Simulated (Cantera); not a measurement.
Standard-state values (1 bar) from the NASA 1993 polynomials, evaluated with Cantera. Values are per mole of reaction as written; species without (g) are pure solids or liquids, kept so even where they would boil at 1 bar.

### Question
Between 448 and 698 K, where is each reaction favourable under standard conditions?
- TiCl4(g) + 8 H(g) + 2 N(g) ⇌ 2 NH4Cl + TiCl2

### Answer
- TiCl4(g) + 8 H(g) + 2 N(g) ⇌ 2 NH4Cl + TiCl2: ΔG° is -2486 kJ at 448 K and -2158 kJ at 698 K; it stays negative (K > 1). ΔH° is -3077 kJ and ΔS° -1317 J/K at 698 K.
